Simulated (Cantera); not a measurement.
An isothermal, constant-pressure homogeneous reactor starts with C₂H₄ : O₂ : N₂ = 0.012 : 0.0076 : 1 (molar parts), at 1500 K and 10.0 bar. Integrator tolerance rtol = 1e-08.

Model: GRI-Mech 3.0 (53 species, 325 reactions), integrated in Cantera. GRI-Mech 3.0 was tuned for natural gas; its chemistry of ethylene as a main component is partial and can be far from experiment. GRI-Mech 3.0 stops at C3 and has no aromatics, soot or wall deposition, so with more carbon than oxygen in the feed, carbon stays in small species such as C2H2 where larger ones or solid carbon would form.

### Question
What does this change do: C2H4 0.012 to 0.1 parts?

### Answer
```json
[
 {"quantity": "x(C₂H₄) at 200 s", "before": "0.000169 (gas-phase equilibrium 1.28e-5)", "after": "0.00818 (gas-phase equilibrium 0.00440)"},
 {"quantity": "x(O₂) at 200 s", "before": "<1e-12 (gas-phase equilibrium <1e-12)", "after": "<1e-12 (gas-phase equilibrium <1e-12)"},
 {"quantity": "x(HCN) at 200 s", "before": "1.27e-6 (gas-phase equilibrium 0.00762)", "after": "1.62e-6 (gas-phase equilibrium 0.0732)"},
 {"quantity": "x(H₂O) at 200 s", "before": "1.38e-5 (gas-phase equilibrium 1.18e-7)", "after": "3.12e-8 (gas-phase equilibrium 5.44e-8)"},
 {"quantity": "x(CO) at 200 s", "before": "0.0146 (gas-phase equilibrium 0.0146)", "after": "0.0129 (gas-phase equilibrium 0.0128)"},
 {"quantity": "x(N₂O) at 200 s", "before": "<1e-12 (gas-phase equilibrium <1e-12)", "after": "<1e-12 (gas-phase equilibrium <1e-12)"},
 {"quantity": "x(CH₂O) at 200 s", "before": "1.11e-9 (gas-phase equilibrium 1.18e-9)", "after": "2.79e-9 (gas-phase equilibrium 3.23e-9)"}
]
```

### Question
What does this change do: 0.012 parts H2 added?

### Answer
```tsv
quantity	before	after
x(C₂H₄) at 200 s	0.000169 (gas-phase equilibrium 1.28e-5)	0.000225 (gas-phase equilibrium 1.86e-5)
x(O₂) at 200 s	<1e-12 (gas-phase equilibrium <1e-12)	<1e-12 (gas-phase equilibrium <1e-12)
x(HCN) at 200 s	1.27e-6 (gas-phase equilibrium 0.00762)	6.65e-7 (gas-phase equilibrium 0.00725)
x(H₂O) at 200 s	1.38e-5 (gas-phase equilibrium 1.18e-7)	5.28e-5 (gas-phase equilibrium 2.43e-7)
x(CO) at 200 s	0.0146 (gas-phase equilibrium 0.0146)	0.0144 (gas-phase equilibrium 0.0145)
x(N₂O) at 200 s	<1e-12 (gas-phase equilibrium <1e-12)	<1e-12 (gas-phase equilibrium <1e-12)
x(CH₂O) at 200 s	1.11e-9 (gas-phase equilibrium 1.18e-9)	1.74e-9 (gas-phase equilibrium 1.85e-9)
```
